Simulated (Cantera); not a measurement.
What does this Cantera script print?

```python
import numpy as np
import cantera as ct

gas_names = """
    CL CL2 N N2 Ti TiCL TiCL2 TiCL3 TiCL4
""".split()
cond_names = """
    Ti(a) Ti(b) Ti(L) TiCL2(s) TiCL3(s) TiCL4(L) TiN(s) TiN(L)
""".split()


# ... load() reads the species with a 1 bar reference pressure and builds the phases ...
atoms = {
    'TiN': {'Ti': 1, 'N': 1},
    'Cl2': {'CL': 2},
}
top_T = {'TiCL2(s)': 1300, 'TiCL3(s)': 1000}  # K; cautious upper limits of use, not melting points


# ... equilibrate(T, P, feed) seeds the gas with the atoms and calls Mixture.equilibrate('TP', solver="vcs", rtol=1e-11, max_steps=5000) ...
results = []
feed = {'TiN': 1, 'Cl2': 30}  # mol
T = 2123.15  # K
P = 1700  # Pa
mix = equilibrate(T, P, feed)
results.append((T, P, feed, dict(zip(mix.species_names, mix.species_moles))))
print(gas.report(threshold=1e-06))
for i in range(1, mix.n_phases):
    print(f"{mix.phase(i).name:16s} {mix.phase_moles(i):12.5e} mol")
```

Output:

```
       temperature   2123.2 K
          pressure   1700 Pa
           density   0.0036778 kg/m^3
  mean mol. weight   38.19 kg/kmol
   phase of matter   gas

                          1 kg             1 kmol
                     ---------------   ---------------
          enthalpy        3.8835e+06        1.4831e+08  J
   internal energy        3.4213e+06        1.3066e+08  J
           entropy            6580.3         2.513e+05  J/K
    Gibbs function       -1.0087e+07       -3.8524e+08  J
 heat capacity c_p            600.53             22934  J/K
 heat capacity c_v            382.82             14620  J/K

                      mass frac. Y      mole frac. X     chem. pot. / RT
                     ---------------   ---------------   ---------------
                CL           0.89292           0.96194           -20.078
               CL2          0.022076          0.011891           -40.156
                N2         0.0063992         0.0087237            -35.96
             TiCL2        0.00030344        9.7573e-05            -68.29
             TiCL3          0.034219          0.008474           -88.368
             TiCL4           0.04408         0.0088757           -108.45
     [   +3 minor]        6.3395e-08         3.193e-08

Ti(L)             0.00000e+00 mol
TiCL4(L)          0.00000e+00 mol
TiN(s)            0.00000e+00 mol
```

Cantera equilibrium calculation (NASA polynomials, part measured and part estimated; ideal gas, pure solids and liquids). The tables' values for TiCl2 are old estimates; treat these amounts as uncertain.
